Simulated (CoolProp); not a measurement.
Saturation properties of CF3OCH3 (HFE-143m) (Tc = 377.9 K, pc = 36.45 bar, ω = 0.289).

Computed with CoolProp (reference Helmholtz-energy equation of state, Akasaka 2012).

```tsv
T (K)	p (bar)	liquid density (kg/m³)	vapour density (kg/m³)	enthalpy of vaporisation (kJ/kg)	liquid cp (kJ/(kg K))
285.6	3.909	1132	(withheld)	188.4	1.431
296.3	5.439	1098	(withheld)	179.5	1.467
306.9	7.360	1062	35.33	169.9	1.511
317.6	9.775	1022	47.55	159.3	(withheld)
328.3	12.74	978.9	63.48	147.4	1.643
338.9	(withheld)	(withheld)	84.31	133.9	1.750
349.6	20.58	(withheld)	112.9	117.9	1.924
360.2	25.64	803.1	(withheld)	98.04	(withheld)
```

### Question
Fill in the missing entries.

### Answer

- 285.6, vapour density (kg/m³): 18.73
- 296.3, vapour density (kg/m³): 25.99
- 317.6, liquid cp (kJ/(kg K)): 1.568
- 338.9, p (bar): 16.29
- 338.9, liquid density (kg/m³): 930.4
- 349.6, liquid density (kg/m³): 873.2
- 360.2, vapour density (kg/m³): 154.2
- 360.2, liquid cp (kJ/(kg K)): 2.270

It boils at 249.6 K under 1 atm.
